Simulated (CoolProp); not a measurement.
A simple Rankine cycle with R1234ze(E): condensing at 316.15 K, boiler at 1.97 MPa, turbine inlet 354.3 K, turbine efficiency 0.8, pump efficiency 0.7, no recuperator. Each further row changes one setting.

The numbers come from the reference Helmholtz-energy equation of state, Thol 2016 in CoolProp.

```
case                             thermal efficiency (%)  net work (kJ/kg)  heat in (kJ/kg)  turbine exit temperature (K)  volume ratio over the turbine
-------------------------------  ----------------------  ----------------  ---------------  ----------------------------  -----------------------------
as stated                                           6.6              11.2              169                         321.8                           2.68
turbine inlet 374.3 K                               6.7              13.2              196                         345.3                           2.53
condensing temperature 308.15 K                     8.0              14.4              181                         315.3                           3.38
boiler pressure 1.38 MPa                            4.2              7.74              183                         338.0                           1.72
turbine efficiency 0.7                              5.7              9.63              169                         323.3                           2.70
```
